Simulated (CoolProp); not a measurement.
The fluid at 298.15 K and 12.6 MPa flows at 2.4 m/s in a round tube of 100 mm bore and 0.25 µm roughness, fully developed (64/Re and Nu = 3.66 if laminar; Colebrook and Gnielinski if turbulent). The same conditions are run with several fluids, on thermodynamics alone (safety and materials aside).

The numbers come from the reference Helmholtz-energy equation of state of each fluid (CHF3 (R23): Penoncello 2003; o-xylene: Zhou 2012; sulfur hexafluoride: Guder 2009; R1234yf: Lemmon 2022; n-octane: Beckmüller 2019) in CoolProp.

### Question
Rank CHF3 (R23), o-xylene, sulfur hexafluoride, R1234yf, n-octane by Reynolds number, highest first.

### Answer
CHF3 (R23) (2700000), sulfur hexafluoride (2050000), R1234yf (1470000), n-octane (293000), o-xylene (252000)

| fluid | Darcy friction factor | pressure drop (Pa/m) | heat-transfer coefficient (W/(m² K)) | mass flow (kg/h) |
|---|---|---|---|---|
| CHF3 (R23) | 0.01000 | 292 | 3950 | 68800 |
| o-xylene | 0.0150 | 381 | 2200 | 60000 |
| sulfur hexafluoride | 0.0104 | 465 | 3330 | 105000 |
| R1234yf | 0.0110 | 366 | 3100 | 78600 |
| n-octane | 0.0146 | 297 | 2310 | 48100 |

Transport values come from each fluid's own correlations; those of R1234yf are estimates that may be off by 10 % or more.
